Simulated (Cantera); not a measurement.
Cantera run:

```python
import numpy as np
import cantera as ct

gas_names = """
    N2 N2O NO2 TiO
""".split()
cond_names = """
    Ti4O7(s) Ti4O7(L) Ti2O3(a) Ti2O3(b) Ti2O3(L) TiO(a) TiO(b) TiO(L) Ti(a) Ti(b) Ti(L) TiO2(ru) TiO2(L)
""".split()


# ... load() reads the species with a 1 bar reference pressure and builds the phases ...
species = {s.name: s for s in load("nasa_gas.yaml", gas_names) + load("nasa_condensed.yaml", cond_names)}
# Each term lists the table entries of one substance; the one whose range holds T is used.
reactions = {
    'Ti4O7 + N2(g) = 2 Ti2O3 + N2O(g)':
        [(-1, ['Ti4O7(s)', 'Ti4O7(L)']), (-1, ['N2']), (2, ['Ti2O3(a)', 'Ti2O3(b)', 'Ti2O3(L)']), (1, ['N2O'])],
    'N2(g) + 4 TiO = 2 NO2(g) + 4 Ti':
        [(-1, ['N2']), (-4, ['TiO(a)', 'TiO(b)', 'TiO(L)']), (2, ['NO2']), (4, ['Ti(a)', 'Ti(b)', 'Ti(L)'])],
    '3 TiO(g) + 2 NO2(g) = 3 TiO2 + N2O(g)':
        [(-3, ['TiO']), (-2, ['NO2']), (3, ['TiO2(ru)', 'TiO2(L)']), (1, ['N2O'])],
}


def pick(names, T):
    return next(species[n] for n in names if species[n].thermo.min_temp <= T <= species[n].thermo.max_temp)


results = []
for label, terms in reactions.items():
    print(label)
    print("     T/K   dH/kJ  dS/(J/K)   dG/kJ   log10 K")
    for T in [550, 750, 950, 1150, 1350, 1550, 1750, 1950, 2150]:
        used = [(nu, pick(names, T)) for nu, names in terms]
        dH = sum(nu * s.thermo.h(T) for nu, s in used) / 1e6
        dS = sum(nu * s.thermo.s(T) for nu, s in used) / 1e3
        dG = dH - T * dS / 1e3
        logK = -dG * 1e6 / (ct.gas_constant * T * np.log(10))
        results.append((label, T, dH, dS, dG, logK, [s.name for _, s in used]))
        print(f"{T:8g} {dH:8.1f} {dS:8.1f} {dG:8.1f} {logK:8.2f}")
```

Output:

```
Ti4O7 + N2(g) = 2 Ti2O3 + N2O(g)
     T/K   dH/kJ  dS/(J/K)   dG/kJ   log10 K
     550    449.8     -4.5    452.2   -42.95
     750    453.8      1.8    452.5   -31.51
     950    458.0      6.7    451.6   -24.83
    1150    462.0     10.5    449.9   -20.43
    1350    465.7     13.5    447.5   -17.31
    1550    469.3     16.0    444.5   -14.98
    1750    472.6     18.0    441.1   -13.17
    1950    475.7     19.6    437.3   -11.72
    2150    452.0     -0.7    453.5   -11.02
N2(g) + 4 TiO = 2 NO2(g) + 4 Ti
     T/K   dH/kJ  dS/(J/K)   dG/kJ   log10 K
     550   2233.5    259.3   2090.9  -198.57
     750   2227.9    250.7   2039.9  -142.07
     950   2221.7    243.4   1990.5  -109.44
    1150   2217.4    239.1   1942.4   -88.23
    1350   2203.8    229.4   1894.1   -73.29
    1550   2191.1    220.6   1849.1   -62.31
    1750   2178.3    212.9   1805.8   -53.90
    1950   2224.2    236.1   1763.7   -47.24
    2150   2054.0    152.0   1727.2   -41.96
3 TiO(g) + 2 NO2(g) = 3 TiO2 + N2O(g)
     T/K   dH/kJ  dS/(J/K)   dG/kJ   log10 K
     550  -2972.1   -781.0  -2542.5   241.47
     750  -2960.6   -763.2  -2388.2   166.33
     950  -2948.7   -749.1  -2237.0   123.00
    1150  -2936.5   -737.4  -2088.4    94.86
    1350  -2924.0   -727.4  -1941.9    75.14
    1550  -2911.3   -718.7  -1797.3    60.57
    1750  -2898.4   -710.9  -1654.4    49.38
    1950  -2885.4   -703.8  -1512.9    40.53
    2150  -2670.3   -602.6  -1374.7    33.40
```

Cantera with NASA thermochemical tables; ideal gases at 1 bar, condensed phases pure. TiO: taken at fixed stoichiometry. Condensed species are held in their standard states even where they would react or evaporate.
